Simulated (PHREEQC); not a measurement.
Dissolve 0.0062 mol HF, 0.015 mol (NH4)2SiF6, 0.025 mol H3AsO4 and 0.0078 mol H2SO4 per kg of water at 25 °C. It is in equilibrium with CO2 at log p = -3.4 (atm). Otherwise closed; pH follows from the charge balance.

Model: ion-association model, wateq4f.dat, run in PHREEQC.

* **pH**: 1.79
* **ionic strength**: 0.0675 mol/kgw
* **total alkalinity**: -107 meq/kg

```
species  molality  activity   log γ
-------  --------  --------  ------
NH4+       0.0294    0.0236  -0.095
H+         0.0194    0.0163  -0.075
H3AsO4     0.0180    0.0183   0.007
SiF6-2     0.0149   0.00631  -0.372
H2AsO4-   0.00699   0.00562  -0.095
HF        0.00651   0.00661   0.007
SO4-2     0.00391   0.00165  -0.374
```

No solid was allowed to form. Saturation is exceeded, for instance for Quartz (slow to form); the values hold only as long as no solid forms. SiF6-2 is the database's only silicon fluoride.
